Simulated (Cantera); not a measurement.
A freely propagating, adiabatic, planar premixed flame of CH4 : O2 : N2 = 1 : 2.63 : 9.89 (molar parts), unburnt at 650 K and 30000 Pa; mixture-averaged transport, grid criteria slope 0.08 and curve 0.16, no radiation.

Cantera simulation using GRI-Mech 3.0 (53 species, 325 reactions); the numbers are that mechanism's predictions, not measurements. Burning velocities carry a grid error of a few per cent, more on coarse grids.

Q: What does this change do: inlet temperature 650 to 450 K?

A: 
```json
[
 {"quantity": "laminar burning velocity", "before": "166 cm/s", "after": "78.4 cm/s"},
 {"quantity": "thermal thickness", "before": "1.00 mm", "after": "1.19 mm"},
 {"quantity": "peak x(CH2O)", "before": "0.000952", "after": "0.000766"},
 {"quantity": "peak x(H2O2)", "before": "4.56e-6", "after": "7.53e-6"}
]
```
